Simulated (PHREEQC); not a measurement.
PHREEQC input (ion-association model, phreeqc.dat):

```
SOLUTION 1
  temp 20
  units mmol/kgw
  pH 7 charge
  Cl 12.7
  Mg 3
  C(4) 28
  Na 28
  K 6.7
END
```

Output (species under 1e-10 mol/kgw left out):

```
Initial solution 1.

-----------------------------Solution composition------------------------------

	Elements           Molality       Moles

	C(4)              2.800e-02   2.800e-02
	Cl                1.270e-02   1.270e-02
	K                 6.700e-03   6.700e-03
	Mg                3.000e-03   3.000e-03
	Na                2.800e-02   2.800e-02

----------------------------Description of solution----------------------------

                                       pH  =   8.103      Charge balance
                                       pe  =   4.000
    Specific Conductance (µS/cm,  20°C)  = 3347
                        Density (g/cm³)  =   1.00047
                               Volume (L)  =   1.00266
                        Activity of water  =   0.999
                 Ionic strength (mol/kgw)  =   4.243e-02
                       Mass of water (kg)  =   1.000e+00
                 Total alkalinity (eq/kg)  =   2.800e-02
                       Total CO2 (mol/kg)  =   2.800e-02
                       Temperature (°C)  =  20.00
                  Electrical balance (eq)  =  -4.475e-17
 Percent error, 100*(Cat-|An|)/(Cat+|An|)  =  -0.00
                               Iterations  =   8
                                  Total H  = 1.110396e+02
                                  Total O  = 5.558980e+01

----------------------------Distribution of species----------------------------

                                               Log       Log       Log    mole V
   Species          Molality    Activity  Molality  Activity     Gamma  cm³/mol

   OH-             1.052e-06   8.663e-07    -5.978    -6.062    -0.084     -4.13
   H+              9.162e-09   7.892e-09    -8.038    -8.103    -0.065      0.00
   H2O             5.551e+01   9.987e-01     1.744    -0.001     0.000     18.05
C(4)          2.800e-02
   HCO3-           2.648e-02   2.221e-02    -1.577    -1.653    -0.076     24.54
   CO2             4.188e-04   4.229e-04    -3.378    -3.374     0.004     34.19
   MgHCO3+         3.870e-04   3.204e-04    -3.412    -3.494    -0.082      5.44
   NaHCO3          2.941e-04   2.970e-04    -3.532    -3.527     0.004      1.80
   CO3-2           2.395e-04   1.185e-04    -3.621    -3.926    -0.305     -5.08
   MgCO3           1.304e-04   1.317e-04    -3.885    -3.880     0.004    -17.08
   NaCO3-          4.743e-05   3.945e-05    -4.324    -4.404    -0.080     -1.19
   (CO2)2          2.743e-09   2.770e-09    -8.562    -8.558     0.004     68.37
Cl            1.270e-02
   Cl-             1.270e-02   1.049e-02    -1.896    -1.979    -0.083     18.06
K             6.700e-03
   K+              6.700e-03   5.526e-03    -2.174    -2.258    -0.084      8.98
Mg            3.000e-03
   Mg+2            2.482e-03   1.257e-03    -2.605    -2.901    -0.295    -21.19
   MgHCO3+         3.870e-04   3.204e-04    -3.412    -3.494    -0.082      5.44
   MgCO3           1.304e-04   1.317e-04    -3.885    -3.880     0.004    -17.08
   MgOH+           4.312e-07   3.649e-07    -6.365    -6.438    -0.072     (0)
Na            2.800e-02
   Na+             2.766e-02   2.310e-02    -1.558    -1.636    -0.078     -1.51
   NaHCO3          2.941e-04   2.970e-04    -3.532    -3.527     0.004      1.80
   NaCO3-          4.743e-05   3.945e-05    -4.324    -4.404    -0.080     -1.19

------------------------------Saturation indices-------------------------------

  Phase               SI** log IAP   log K(293 K,   1 atm)

  CO2(g)           -1.97     -3.37   -1.41  CO2
  H2(g)           -24.25    -27.33   -3.09  H2
  H2O(g)           -1.63     -0.00    1.63  H2O
  Halite           -5.18     -3.62    1.57  NaCl
  O2(g)           -36.50    -39.36   -2.85  O2
  Sylvite          -5.11     -4.24    0.87  KCl

**For a gas, SI = log10(fugacity). Fugacity = pressure * phi / 1 atm.
  For ideal gases, phi = 1.
```

Precipitation was switched off in this run. Rows of some solids may be left out of the saturation table. The pe isn't typed and stays at its default of 4, so the indices of metals, sulfur and redox gases mean little.
